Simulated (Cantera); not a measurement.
Cantera run:

```python
import numpy as np
import cantera as ct

gas_names = """
    O3 H HBO2
""".split()
cond_names = """
    B(b) B(L)
""".split()


# ... load() reads the species with a 1 bar reference pressure and builds the phases ...
species = {s.name: s for s in load("nasa_gas.yaml", gas_names) + load("nasa_condensed.yaml", cond_names)}
# Each term lists the table entries of one substance; the one whose range holds T is used.
reactions = {
    '2 O3(g) + 3 H(g) + 3 B = 3 HBO2(g)':
        [(-2, ['O3']), (-3, ['H']), (-3, ['B(b)', 'B(L)']), (3, ['HBO2'])],
}


def pick(names, T):
    return next(species[n] for n in names if species[n].thermo.min_temp <= T <= species[n].thermo.max_temp)


results = []
for label, terms in reactions.items():
    print(label)
    print("     T/K   dH/kJ  dS/(J/K)   dG/kJ   log10 K")
    for T in [1298, 1448, 1598, 1748, 1898, 2048, 2198, 2348, 2498, 2648]:
        used = [(nu, pick(names, T)) for nu, names in terms]
        dH = sum(nu * s.thermo.h(T) for nu, s in used) / 1e6
        dS = sum(nu * s.thermo.s(T) for nu, s in used) / 1e3
        dG = dH - T * dS / 1e3
        logK = -dG * 1e6 / (ct.gas_constant * T * np.log(10))
        results.append((label, T, dH, dS, dG, logK, [s.name for _, s in used]))
        print(f"{T:8g} {dH:8.1f} {dS:8.1f} {dG:8.1f} {logK:8.2f}")
```

It prints:

```
2 O3(g) + 3 H(g) + 3 B = 3 HBO2(g)
     T/K   dH/kJ  dS/(J/K)   dG/kJ   log10 K
    1298  -2671.1   -197.9  -2414.1    97.15
    1448  -2677.4   -202.6  -2384.1    86.00
    1598  -2684.0   -206.9  -2353.4    76.92
    1748  -2691.0   -211.1  -2322.0    69.39
    1898  -2698.6   -215.2  -2290.1    63.02
    2048  -2707.0   -219.5  -2257.5    57.58
    2198  -2716.4   -223.9  -2224.2    52.86
    2348  -2726.8   -228.5  -2190.3    48.72
    2498  -2889.3   -297.5  -2146.1    44.88
    2648  -2901.9   -302.4  -2101.1    41.45
```

Standard-state values (1 bar) from the NASA 1993 polynomials, evaluated with Cantera. Condensed species are held in their standard states even where they would react or evaporate.
